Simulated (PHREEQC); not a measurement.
Synthetic water in mg/kgw, 28 °C, pH 3.62, pe 9.8:

```tsv
constituent	mg/kgw
Na	84.1
K	16.4
Ca	158
Mg	31.6
Cl	71.1
S(6) as SO4	629
Fe(3)	1.49
Al	0.483
Zn	3.62
Ba	1.32
```

Valence states are taken as typed.

The numbers come from PHREEQC with the ion-association model, wateq4f.dat.

Each row changes one thing in this solution. Precipitation was switched off in this run.

```
case                                               ionic strength (mol/kgw)  SO4-2 (mol/kgw)  Ca+2 (mol/kgw)  Mg+2 (mol/kgw)  HSO4- (mol/kgw)  Zn+2 (mol/kgw)  SI of Jarosite-Na (NaFe3(SO4)2(OH)6)  SI of Gypsum (CaSO4:2H2O)
-------------------------------------------------  ------------------------  ---------------  --------------  --------------  ---------------  --------------  ------------------------------------  -------------------------
as made                                                              0.0210          0.00498         0.00294        0.000914          8.20e-5         3.90e-5                                 -0.63                      -0.73
temperature from 28 to 60 °C at the same typed pH                    0.0197          0.00459         0.00283        0.000730         0.000164         3.77e-5                                 -0.92                      -0.73
Fe(3) from 1.49 to 2.98 mg/kgw                                       0.0210          0.00497         0.00295        0.000914          8.19e-5         3.90e-5                                 +0.27                      -0.73
all concentrations times 2 at the same typed pH                      0.0390          0.00922         0.00538         0.00164         0.000136         6.92e-5                                 +0.65                      -0.33
Cl from 71.1 to 35.5 mg/kgw                                          0.0205          0.00497         0.00294        0.000911          8.22e-5         3.89e-5                                 -0.63                      -0.73
```

Some of these states are supersaturated (in Barite, Jarosite-K, for instance). At this temperature some constants are extrapolated from 25 °C, and those without enthalpy data are left unchanged.
